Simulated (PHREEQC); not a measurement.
PHREEQC input (ion-association model, phreeqc.dat):

```
SOLUTION 1
  temp 25
  units mol/kgw
  pH 7 charge
  S(-2) 0.00114
  Na 0.00228
END
```

Output (species under 1e-10 mol/kgw left out):

```
Initial solution 1.

-----------------------------Solution composition------------------------------

	Elements           Molality       Moles

	Na                2.280e-03   2.280e-03
	S(-2)             1.140e-03   1.140e-03

----------------------------Description of solution----------------------------

                                       pH  =  11.022      Charge balance
                                       pe  =   4.000
    Specific Conductance (µS/cm,  25°C)  = 396
                        Density (g/cm³)  =   0.99714
                               Volume (L)  =   1.00298
                        Activity of water  =   1.000
                 Ionic strength (mol/kgw)  =   2.297e-03
                       Mass of water (kg)  =   1.000e+00
                 Total alkalinity (eq/kg)  =   2.280e-03
                       Temperature (°C)  =  25.00
                  Electrical balance (eq)  =  -5.924e-17
 Percent error, 100*(Cat-|An|)/(Cat+|An|)  =  -0.00
                               Iterations  =   9
                                  Total H  = 1.110147e+02
                                  Total O  = 5.550734e+01

----------------------------Distribution of species----------------------------

                                               Log       Log       Log    mole V
   Species          Molality    Activity  Molality  Activity     Gamma  cm³/mol

   OH-             1.123e-03   1.065e-03    -2.949    -2.973    -0.023     -4.09
   H2O             5.551e+01   9.999e-01     1.744    -0.000     0.000     18.07
Na            2.280e-03
   Na+             2.280e-03   2.163e-03    -2.642    -2.665    -0.023     -1.45
S(-2)         1.140e-03
   HS-             1.123e-03   1.065e-03    -2.950    -2.973    -0.023     20.62
   S-2             1.668e-05   1.354e-05    -4.778    -4.869    -0.091     (0)
   H2S             8.843e-08   8.848e-08    -7.053    -7.053     0.000     37.16

------------------------------Saturation indices-------------------------------

  Phase               SI** log IAP   log K(298 K,   1 atm)

  H2(g)           -30.09    -33.19   -3.10  H2
  H2O(g)           -1.50     -0.00    1.50  H2O
  H2S(g)           -6.00    -13.99   -7.99  H2S
  O2(g)           -23.10    -25.99   -2.89  O2
  Sulfur           18.11     22.99    4.88  S

**For a gas, SI = log10(fugacity). Fugacity = pressure * phi / 1 atm.
  For ideal gases, phi = 1.
```

No solid was allowed to form. Rows of some solids may be left out of the saturation table. The pe isn't typed and stays at its default of 4, so the indices of metals, sulfur and redox gases mean little.
